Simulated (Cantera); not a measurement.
Feed: 1 mol CHF3, 0.05 mol HCl, 0.97 mol H2, held at 723.15 K and 13.3 mbar.

Cantera equilibrium calculation (NASA polynomials, part measured and part estimated; ideal gas, pure solids and liquids). Candidate condensed phases: C, C6H6, C7H8, C8H18; 118 gas species. Condensed phases not in the tables: fluorocarbon polymer. Gases not in the tables: C2F6 and larger saturated fluorocarbons. Kinetics and transport are ignored.

Base state: HF 0.978, HCl 0.0166, CF4 0.00499 (mole fractions); condensed: C(graphite).

What changes in the equilibrium state with this change: temperature from 723.15 K to 3000 K?


| species | before | after |
|---|---|---|
| HF | 0.978 | 0.752 |
| F | <1e-9 | 0.0944 |
| H | <1e-9 | 0.0922 |
| C3 | <1e-9 | 0.0234 |
| CF | <1e-9 | 0.0109 |
| Cl | 1.53e-9 | 0.0133 |
| HCl | 0.0166 | 0.000965 |
| CF4 | 0.00499 | 1.03e-9 |
| H2 | <1e-9 | 0.00455 |
| C | <1e-9 | 0.00380 |
| C2 | <1e-9 | 0.00238 |
| C2H | <1e-9 | 0.000986 |
| C(graphite), mol | 0.985 | 0.666 |
